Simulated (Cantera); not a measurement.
Cantera with NASA thermochemical tables; ideal gases at 1 bar, condensed phases pure. Values are per mole of reaction as written; species without (g) are pure solids or liquids, kept so even where they would boil at 1 bar.

PbCl2 + 2 CH3(g) + 4 CCl4(g) ⇌ 6 CHCl3(g) + Pb

```
T (K)  ΔH° (kJ)  ΔS° (J/K)  ΔG° (kJ)  log10 K  condensed phases
-----  --------  ---------  --------  -------  ----------------
300      -168.8       74.0    -191.0    33.26   PbCl2(s), Pb(s)
700           …          …         …        …   PbCl2(s), Pb(l)
900           …          …         …        …   PbCl2(l), Pb(l)
1100          …          …         …        …   PbCl2(l), Pb(l)
1300          …          …         …        …   PbCl2(l), Pb(l)
1500     -240.4      -23.1    -205.8     7.17   PbCl2(l), Pb(l)
```

Q: What belongs in the gaps?

A: 
- 700, ΔH° (kJ): -183.5
- 700, ΔS° (J/K): 38.7
- 700, ΔG° (kJ): -210.6
- 700, log10 K: 15.71
- 900, ΔH° (kJ): -214.2
- 900, ΔS° (J/K): -0.6
- 900, ΔG° (kJ): -213.7
- 900, log10 K: 12.40
- 1100, ΔH° (kJ): -223.5
- 1100, ΔS° (J/K): -9.9
- 1100, ΔG° (kJ): -212.6
- 1100, log10 K: 10.09
- 1300, ΔH° (kJ): -232.2
- 1300, ΔS° (J/K): -17.2
- 1300, ΔG° (kJ): -209.9
- 1300, log10 K: 8.43
